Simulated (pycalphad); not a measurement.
All values are pycalphad results on the COST 507 light-alloy database (1999) (1 atm), not direct measurements. The database dates from 1999; later assessments differ in places, in temperatures and in the compounds included. The system is extrapolated from its subsystems; higher-order compounds may be missing. Amounts are mole fractions of atoms.

Question: Give the equilibrium state of Mg-1.54Cu-0.39Al-0.44Si (at.%) at 500 K.

Answer: 
```
T = 500.00 K, P = 101325 Pa, N = 1 mol of atoms
G = -18569 J/mol, H = 4451 J/mol, S = 46.04 J/(mol K)  (SER reference)
chemical potentials (J/mol): Mg -17789, Cu -45683, Al -46882, Si -71506
phase             fraction      x(Mg)      x(Cu)      x(Al)      x(Si)
HCP_A3              0.9474     0.9999   6.93e-06    6.8e-05   1.93e-10
CUMG2               0.0211     0.6667     0.3333       none       none
LAVES_C15           0.0183     0.3335     0.4570     0.2095   4.63e-05
MG2SI               0.0132     0.6667       none       none     0.3333
```

Question: Give the equilibrium state of Mg-1.54Cu-0.39Al-0.44Si (at.%) at 850 K.

Answer: hcp, fraction 0.783, with 0.02 Cu, 0.20 Al, <0.01 Si at.%; liquid, fraction 0.215, with 7.1 Cu, 1.1 Al, 1.6 Si at.%; MG2SI, fraction 0.003, with no Cu, no Al, 33.3 Si at.%.

Database names, with the compositions (at.%) that they take in these runs: MG2SI: Mg 67 Si 33; LAVES_C15: Cu 45-47 Mg 33 Al 19-22; CUMG2: Mg 67 Cu 33. HCP_A3 is hcp. An entry "none" or "no" means that the model of the phase leaves that element out.
